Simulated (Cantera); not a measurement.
What does this Cantera script print?

```python
import numpy as np
import cantera as ct

gas_names = [...]  # 136 gases of nasa_gas.yaml made of C, H, N, O
cond_names = """
    C(gr) C6H6(L) C7H8(L) C8H18(L),n-octa H2O(s) H2O(L)
""".split()


# ... load() reads the species with a 1 bar reference pressure and builds the phases ...
atoms = {
    'CH4': {'C': 1, 'H': 4},
    'CO2': {'C': 1, 'O': 2},
    'N2': {'N': 2},
}
top_T = {'C(gr)': 4500}  # K; cautious upper limits of use, not melting points


# ... equilibrate(T, P, feed) seeds the gas with the atoms and calls Mixture.equilibrate('TP', solver="vcs", rtol=1e-11, max_steps=5000) ...
results = []
feed = {'CH4': 1, 'CO2': 0.029, 'N2': 0.23}  # mol
P = 2800  # Pa
for T in [1023, 1123, 1223, 1323, 1423, 1523, 1623, 1723, 1823, 1923, 2023, 2123, 2223]:
    mix = equilibrate(T, P, feed)
    results.append((T, P, feed, dict(zip(mix.species_names, mix.species_moles))))
    x = sorted(zip(gas.X, gas.species_names), reverse=True)
    print(f"T = {T:g} K  P = {P:g} Pa  gas = {mix.phase_moles(0):.4g} mol")
    print("   x: " + "  ".join(f"{s} {v:.3e}" for v, s in x if v > 0.0001))
    print("   condensed (mol): " + ("  ".join(f"{mix.phase(i).name} {mix.phase_moles(i):.4g}"
          for i in range(1, mix.n_phases) if mix.phase_moles(i) > 1e-12) or "none"))
```

It prints:

```
T = 1023 K  P = 2800 Pa  gas = 2.284 mol
   x: H2 8.723e-01  N2 1.007e-01  CO 2.521e-02  CH4 1.598e-03  H2O 1.686e-04
   condensed (mol): C(gr) 0.9677
T = 1123 K  P = 2800 Pa  gas = 2.286 mol
   x: H2 8.734e-01  N2 1.006e-01  CO 2.532e-02  CH4 6.269e-04
   condensed (mol): C(gr) 0.9696
T = 1223 K  P = 2800 Pa  gas = 2.287 mol
   x: H2 8.738e-01  N2 1.005e-01  CO 2.534e-02  CH4 2.848e-04
   condensed (mol): C(gr) 0.9703
T = 1323 K  P = 2800 Pa  gas = 2.288 mol
   x: H2 8.739e-01  N2 1.005e-01  CO 2.535e-02  CH4 1.454e-04
   condensed (mol): C(gr) 0.9705
T = 1423 K  P = 2800 Pa  gas = 2.288 mol
   x: H2 8.739e-01  N2 1.004e-01  CO 2.535e-02  HCN 1.766e-04
   condensed (mol): C(gr) 0.9704
T = 1523 K  P = 2800 Pa  gas = 2.288 mol
   x: H2 8.738e-01  N2 1.003e-01  CO 2.535e-02  HCN 3.672e-04  H 1.291e-04
   condensed (mol): C(gr) 0.97
T = 1623 K  P = 2800 Pa  gas = 2.288 mol
   x: H2 8.733e-01  N2 1.002e-01  CO 2.535e-02  HCN 6.965e-04  H 3.860e-04
   condensed (mol): C(gr) 0.9692
T = 1723 K  P = 2800 Pa  gas = 2.289 mol
   x: H2 8.724e-01  N2 9.984e-02  CO 2.534e-02  HCN 1.224e-03  H 1.018e-03
   condensed (mol): C(gr) 0.9677
T = 1823 K  P = 2800 Pa  gas = 2.291 mol
   x: H2 8.706e-01  N2 9.936e-02  CO 2.532e-02  H 2.416e-03  HCN 2.017e-03  C2H2,acetylene 1.840e-04
   condensed (mol): C(gr) 0.9653
T = 1923 K  P = 2800 Pa  gas = 2.294 mol
   x: H2 8.672e-01  N2 9.861e-02  CO 2.528e-02  H 5.242e-03  HCN 3.145e-03  C2H2,acetylene 3.914e-04  HNC 1.546e-04
   condensed (mol): C(gr) 0.9616
T = 2023 K  P = 2800 Pa  gas = 2.3 mol
   x: H2 8.610e-01  N2 9.752e-02  CO 2.522e-02  H 1.053e-02  HCN 4.673e-03  C2H2,acetylene 7.691e-04  HNC 2.767e-04
   condensed (mol): C(gr) 0.956
T = 2123 K  P = 2800 Pa  gas = 2.311 mol
   x: H2 8.506e-01  N2 9.597e-02  CO 2.510e-02  H 1.977e-02  HCN 6.645e-03  C2H2,acetylene 1.409e-03  HNC 4.659e-04
   condensed (mol): C(gr) 0.948
T = 2223 K  P = 2800 Pa  gas = 2.329 mol
   x: H2 8.340e-01  N2 9.385e-02  H 3.496e-02  CO 2.491e-02  HCN 9.076e-03  C2H2,acetylene 2.420e-03  HNC 7.418e-04
   condensed (mol): C(gr) 0.9368
```

Method: chemical equilibrium by Gibbs-energy minimisation in Cantera with the NASA 1993 tables (ideal gas, pure condensed phases).
